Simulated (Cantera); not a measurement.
Charge: 1 mol SF6, 0.075 mol SO2, 0.091 mol O2, held at 1623 K and 28.0 bar.

Cantera equilibrium calculation (NASA polynomials, part measured and part estimated; ideal gas, pure solids and liquids). Candidate condensed phases: S; 25 gas species. The tables' values for SOF2, SF5, SF3 are old estimates; treat these amounts as uncertain. Rates play no part.

Base state: SF6 0.823, SO2F2 0.0927, O2 0.0507, F 0.0161, SF4 0.0152, SOF2 0.00131, SF5 0.000843, F2 0.000356 (mole fractions); condensed: gas only.

### Question
What changes in the equilibrium state with this change: O2 from 0.091 to 1.8 mol?

### Answer
| species | before | after |
|---|---|---|
| O2 | 0.0507 | 0.600 |
| SF6 | 0.823 | 0.323 |
| SO2F2 | 0.0927 | 0.0452 |
| SF4 | 0.0152 | 0.00193 |
| F | 0.0161 | 0.0284 |
| FO2 | 7.44e-6 | 0.000155 |
| SF3 | 1.91e-5 | 1.38e-6 |
The tables' values for SF5, SOF2 are old estimates; treat these amounts as uncertain.

### Question
What changes in the equilibrium state with this change: O2 from 0.091 to 4.3 mol?

### Answer
```
species   before     after
-------  -------  --------
O2        0.0507     0.773
SF6        0.823     0.168
F         0.0161    0.0290
SO2F2     0.0927    0.0279
SF4       0.0152  0.000960
SF3      1.91e-5   6.74e-7
FO2      7.44e-6  0.000203
SOF2     0.00131  0.000101
```
The tables' values for SOF2, SF5 are old estimates; treat these amounts as uncertain.
